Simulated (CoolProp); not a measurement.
CHF3 (R23) at 354.73 K and 0.103 MPa is throttled through a valve to 0.0409 MPa with no heat exchange. Each further row changes one setting.

Model: reference Helmholtz-energy equation of state, Penoncello 2003, in CoolProp.

| case | temperature change (K) | final density (kg/m³) |
|---|---|---|
| as stated | -0.5 | 0.974 |
| outlet pressure 0.0123 MPa | -0.7 | 0.293 |
| outlet pressure 0.0532 MPa | -0.4 | 1.27 |
